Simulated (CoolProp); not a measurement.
R1234yf at 340.99 K and 4.53 MPa flows at 0.2 m/s in a round tube of 12.7 mm bore and 1.5 µm roughness, fully developed (64/Re and Nu = 3.66 if laminar; Colebrook and Gnielinski if turbulent). Each further row changes one setting.

Values from CoolProp's reference Helmholtz-energy equation of state, Lemmon 2022.

```tsv
case	Reynolds number	Darcy friction factor	pressure drop (Pa/m)	heat-transfer coefficient (W/(m² K))	mass flow (kg/h)
as stated	25200	0.0248	37.0	527	86.6
velocity 0.4 m/s	50400	0.0213	127	953	173
diameter 25.4 mm	50400	0.0211	15.8	473	346
```

Viscosity comes from a separate model (Bell 2016), an estimate that may be off by 10 % or more. Thermal conductivity comes from a separate model (Perkins 2011).
